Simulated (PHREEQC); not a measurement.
Part of a PHREEQC output (ion-association model, phreeqc.dat) (species under 1e-09 mol/kgw left out):

```
Initial solution 1.

-----------------------------Solution composition------------------------------

	Elements           Molality       Moles

	F                 5.800e-02   5.800e-02
	Si                3.400e-05   3.400e-05
	Tma               3.000e-03   3.000e-03

----------------------------Description of solution----------------------------

                                       pH  =   2.264      Charge balance
                                       pe  =   4.000
    Specific Conductance (µS/cm,  25°C)  = 2338
                        Density (g/cm³)  =   1.01100
                               Volume (L)  =   0.99049
                        Activity of water  =   0.999
                 Ionic strength (mol/kgw)  =   8.966e-03
                       Mass of water (kg)  =   1.000e+00
                 Total alkalinity (eq/kg)  =  -5.500e-02
                       Temperature (°C)  =  25.00
                           Pressure (atm)  = 300.00
                  Electrical balance (eq)  =  -1.021e-13
 Percent error, 100*(Cat-|An|)/(Cat+|An|)  =  -0.00
                               Iterations  =  13
                                  Total H  = 1.110673e+02
                                  Total O  = 5.550622e+01

----------------------------Distribution of species----------------------------

                                               Log       Log       Log    mole V
   Species          Molality    Activity  Molality  Activity     Gamma  cm³/mol

   H+              5.932e-03   5.445e-03    -2.227    -2.264    -0.037      0.00
   H2O             5.551e+01   9.989e-01     1.744    -0.000     0.000     17.83
F             5.800e-02
   HF              4.769e-02   4.779e-02    -1.322    -1.321     0.001     13.05
   F-              7.624e-03   6.906e-03    -2.118    -2.161    -0.043     -0.49
   HF2-            1.240e-03   1.125e-03    -2.907    -2.949    -0.042     22.22
   SiF6-2          3.400e-05   2.326e-05    -4.469    -4.633    -0.165     41.87
Si            3.400e-05
   SiF6-2          3.400e-05   2.326e-05    -4.469    -4.633    -0.165     41.87
Tma           3.000e-03
   Tma+            3.000e-03   2.721e-03    -2.523    -2.565    -0.042     (0)

------------------------------Saturation indices-------------------------------

  Phase               SI** log IAP   log K(298 K, 300 atm)

  Chalcedony       -8.94    -12.46   -3.52  SiO2
  H2(g)           -12.58    -15.83   -3.25  H2
  H2O(g)           -1.41     -0.00    1.41  H2O
  O2(g)           -57.94    -60.99   -3.05  O2
  Quartz           -8.51    -12.46   -3.95  SiO2
  SiO2(a)          -9.65    -12.46   -2.80  SiO2

**For a gas, SI = log10(fugacity). Fugacity = pressure * phi / 1 atm.
  For ideal gases, phi = 1.
```

**Question.** What share of the F does its main species hold, and what mean charge does dissolved F carry?

**Answer.** HF holds 82 % of the F; over all its species the charge per F is -0.15.

Precipitation was switched off in this run. Under pressure, the constants of complexes without a molar volume in the database are unreliable. (CH3)4N+ isn't in the database: it is added as a free cation with an ion size of 4 Å. SiF6-2 is the database's only silicon fluoride. Rows of some solids may be left out of the saturation table. The pe isn't typed and stays at its default of 4, so the indices of metals, sulfur and redox gases mean little. The printed conductance leaves out ions that have no diffusion coefficient in the database. Solids without a molar volume get a wrong pressure term in the table.
